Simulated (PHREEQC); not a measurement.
Part of a PHREEQC output (ion-association model, wateq4f.dat) (species under 1e-09 mol/kgw left out):

```
Initial solution 1.

-----------------------------Solution composition------------------------------

	Elements           Molality       Moles

	Mn(2)             1.600e-01   1.600e-01
	Ni                1.500e-01   1.500e-01
	S(6)              3.140e-01   3.140e-01

----------------------------Description of solution----------------------------

                                       pH  =   2.824      Charge balance
                                       pe  =   4.000
                        Activity of water  =   0.992
                 Ionic strength (mol/kgw)  =   5.681e-01
                       Mass of water (kg)  =   1.000e+00
                 Total alkalinity (eq/kg)  =  -8.000e-03
                       Temperature (°C)  =  25.00
                  Electrical balance (eq)  =  -4.646e-14
 Percent error, 100*(Cat-|An|)/(Cat+|An|)  =  -0.00
                               Iterations  =  26
                                  Total H  = 1.110204e+02
                                  Total O  = 5.676222e+01

----------------------------Distribution of species----------------------------

                                               Log       Log       Log    mole V
   Species          Molality    Activity  Molality  Activity     Gamma  cm³/mol

   H+              1.972e-03   1.499e-03    -2.705    -2.824    -0.119      0.00
   H2O             5.551e+01   9.922e-01     1.744    -0.003     0.000     18.07
Mn(2)         1.600e-01
   MnSO4           8.086e-02   9.216e-02    -1.092    -1.035     0.057     (0)
   Mn+2            7.914e-02   1.904e-02    -1.102    -1.720    -0.619     (0)
Ni            1.500e-01
   NiSO4           8.661e-02   9.871e-02    -1.062    -1.006     0.057     (0)
   Ni+2            6.290e-02   1.860e-02    -1.201    -1.730    -0.529     (0)
   Ni(SO4)2-2      4.879e-04   1.443e-04    -3.312    -3.841    -0.529     (0)
   NiOH+           2.305e-09   1.700e-09    -8.637    -8.770    -0.132     (0)
S(6)          3.140e-01
   SO4-2           1.395e-01   2.722e-02    -0.855    -1.565    -0.710     (0)
   NiSO4           8.661e-02   9.871e-02    -1.062    -1.006     0.057     (0)
   MnSO4           8.086e-02   9.216e-02    -1.092    -1.035     0.057     (0)
   HSO4-           6.028e-03   3.966e-03    -2.220    -2.402    -0.182     (0)
   Ni(SO4)2-2      4.879e-04   1.443e-04    -3.312    -3.841    -0.529     (0)

------------------------------Saturation indices-------------------------------

  Phase               SI** log IAP   log K(298 K,   1 atm)

  Birnessite      -26.03     17.57   43.60  MnO2
  Bunsenite        -8.54      3.91   12.45  NiO
  H2(g)           -13.65    -16.80   -3.15  H2
  H2O(g)           -1.51     -0.00    1.51  H2O
  Hausmannite     -35.61     25.42   61.03  Mn3O4
  Manganite       -14.59     10.75   25.34  MnOOH
  MnSO4            -5.95     -3.29    2.67  MnSO4
  Morenosite       -0.96     -3.32   -2.36  NiSO4:7H2O
  Ni(OH)2          -6.89      3.91   10.80  Ni(OH)2
  Ni4(OH)6SO4     -23.56      8.44   32.00  Ni4(OH)6SO4
  Nsutite         -24.99     17.57   42.56  MnO2
  O2(g)           -55.90    -58.79   -2.89  O2
  Pyrochroite     -11.28      3.92   15.20  Mn(OH)2
  Pyrolusite      -23.81     17.57   41.38  MnO2
  Retgersite       -1.28     -3.32   -2.04  NiSO4:6H2O

**For a gas, SI = log10(fugacity). Fugacity = pressure * phi / 1 atm.
  For ideal gases, phi = 1.
```

Q: What share of the S does its main species hold, and what mean charge does dissolved S carry?

A: SO4-2 holds 44 % of the S; over all its species the charge per S is -0.91.

Precipitation was switched off in this run. Rows of some solids may be left out of the saturation table. The pe isn't typed and stays at its default of 4, so the indices of metals, sulfur and redox gases mean little.
